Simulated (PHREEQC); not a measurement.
NaOH is added in steps, without added water, to 1 kg of water holding 0.0018 mol/kgw NH3 and 3.6e-07 mol/kgw H4SiO4, at 25 °C. Oxygen alone is held at its pressure in air (log pO2 = -0.68). No CO2 enters from the air. Solids allowed: Quartz. Others were left out.

Base run: PHREEQC, ion-association model, wateq4f.dat. Each further column changes one thing. The table gives H4SiO4 (mol/kgw).

```csv
NaOH added (mol),base,NH3 from 0.0018 to 0.009 mol/kgw,0.00025 mol/kgw H3PO4 added,no solid may form
0,1.02e-7,5.24e-8,2.20e-7,1.02e-7
0.000675,3.09e-8,2.60e-8,6.94e-8,3.09e-8
0.00135,1.68e-8,1.58e-8,2.57e-8,1.68e-8
0.002025,1.14e-8,1.11e-8,1.51e-8,1.14e-8
0.0027,8.61e-9,8.46e-9,1.07e-8,8.61e-9
0.003375,6.90e-9,6.82e-9,8.19e-9,6.90e-9
0.00405,5.74e-9,5.69e-9,6.64e-9,5.74e-9
0.004725,4.91e-9,4.88e-9,5.57e-9,4.91e-9
0.0054,4.28e-9,4.26e-9,4.79e-9,4.28e-9
```

 H3PO4, which wateq4f.dat lacks, is added to it with the constant of phreeqc.dat.
